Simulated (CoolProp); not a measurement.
CHF3 (R23) at 293.15 K and 8.65 MPa flows at 0.2 m/s in a round tube of 100 mm bore and 1.5 µm roughness, fully developed (64/Re and Nu = 3.66 if laminar; Colebrook and Gnielinski if turbulent). Each further row changes one setting.

The numbers come from the reference Helmholtz-energy equation of state, Penoncello 2003 in CoolProp.

```
case              Reynolds number  Darcy friction factor  pressure drop (Pa/m)  heat-transfer coefficient (W/(m² K))  mass flow (kg/h)
----------------  ---------------  ---------------------  --------------------  ------------------------------------  ----------------
as stated                  234000                 0.0153                  3.02                                   499              5570
velocity 0.4 m/s           468000                 0.0135                  10.7                                   897             11100
diameter 200 mm            468000                 0.0134                  1.32                                   446             22300
```

Viscosity comes from a separate model (Shan 2000). Thermal conductivity comes from a separate model (Shan 2000).
